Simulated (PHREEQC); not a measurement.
Consider water at 33 °C with 2.5 mol LiBr, 0.11 mol Na2SO4 and 2.7 mol LiCl per kg of water. Closed to the air; pH follows from the charge balance.

Model: Pitzer model, pitzer.dat, run in PHREEQC.

Give the saturation index SI = log(IAP/K) of Mirabilite (Na2SO4:10H2O), Halite (NaCl), Thenardite (Na2SO4), before anything precipitates. Which could form?

Mirabilite -3.99; Halite -1.47; Thenardite -3.12. All of them are undersaturated.

A positive SI says that a solid can form, not how fast.
